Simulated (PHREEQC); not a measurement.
**Brine: speciation**

Consider water at 20 °C with 3.7 mol NaCl per kg of water. It is in equilibrium with CO2 at log p = -3.4 (atm). Otherwise closed; pH follows from the charge balance.

Equilibrium calculation in PHREEQC: Pitzer model, pitzer.dat.

**Question.** Give the saturation index SI = log(IAP/K) of Halite (NaCl), Nahcolite (NaHCO3), before anything precipitates. Which could form?

**Answer.** Halite -0.68; Nahcolite -5.14. All of them are undersaturated. (pH 5.18.)

In brines, pH and single-ion activities rest on the MacInnes convention.
